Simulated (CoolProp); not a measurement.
A single-stage vapour-compression cycle with R1123: evaporating at 220.15 K (dew point), condensing at 290.15 K (bubble point), superheat 2 K, subcooling 0 K, compressor efficiency 0.75, no pressure losses. Each further row changes one setting.

Model: reference Helmholtz-energy equation of state, Akasaka 2020, in CoolProp.

| case | cooling COP | pressure ratio | discharge temperature (K) | refrigerating effect (kJ/kg) | volumetric capacity (kJ/m³) |
|---|---|---|---|---|---|
| as stated | 1.54 | 11.4 | 336.4 | 122 | 864 |
| evaporating temperature 225.15 K | ? | 9.05 | 331.5 | 125 | ? |
| condensing temperature 285.15 K | 1.74 | 9.98 | ? | 130 | 920 |
| subcooling 5 K | 1.64 | 11.4 | 336.4 | 130 | ? |
| superheat 12 K | ? | 11.4 | 347.6 | ? | 871 |
| compressor efficiency 0.65 | 1.34 | 11.4 | 348.1 | 122 | 864 |

**Question.** Some entries are withheld; supply them.

**Answer.** 
- evaporating temperature 225.15 K, cooling COP: 1.75
- evaporating temperature 225.15 K, volumetric capacity (kJ/m³): 1100
- condensing temperature 285.15 K, discharge temperature (K): 329.5
- subcooling 5 K, volumetric capacity (kJ/m³): 921
- superheat 12 K, cooling COP: 1.55
- superheat 12 K, refrigerating effect (kJ/kg): 129
